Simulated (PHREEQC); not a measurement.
A made-up water analysis in mg/kgw, 55 °C, pH 6.55, pe 11.6: Na 24.4; K 0.0949; Ca 18.4; Mg 1; Cl 24.2; S(6) as SO4 27; Alkalinity as HCO3 51.9; Ba 0.33.

Valence states are taken as typed.

Computed with PHREEQC (ion-association model, wateq4f.dat).

Precipitation was switched off in this run.

**Question.** Predict the charge-balance error.

**Answer.** charge-balance error -0.7 %.

**Question.** In which forms is Ba present?

**Answer.** Ba+2 91 %, BaSO4 7.3 %, BaHCO3+ 1.5 % of the Ba.

The solution is supersaturated, for example in Barite, so a real one may precipitate; this is no full list. At this temperature some constants are extrapolated from 25 °C, and those without enthalpy data are left unchanged.
